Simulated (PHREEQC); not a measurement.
Synthetic water in mg/kgw, 25 °C, pH 3.94, pe 12.6:

```tsv
constituent	mg/kgw
Na	153
K	69.7
Ca	721
Mg	23
Cl	277
S(6) as SO4	1880
Zn	122
Br	2.82
Cd	2.38
O(0) (dissolved oxygen)	8.26
```

Cl is adjusted to close the charge balance.
Valence states are taken as typed.

All values are PHREEQC results (ion-association model, wateq4f.dat), not measurements.

### Question
Give the saturation index SI = log(IAP/K) of Gypsum (CaSO4:2H2O), Goslarite (ZnSO4:7H2O), Mirabilite (Na2SO4:10H2O), Halite (NaCl), Epsomite (MgSO4:7H2O), before anything precipitates. Which could form?

### Answer
Gypsum +0.04; Goslarite -3.60; Mirabilite -5.72; Halite -5.91; Epsomite -3.69. Supersaturated: Gypsum. (pH 3.94.)
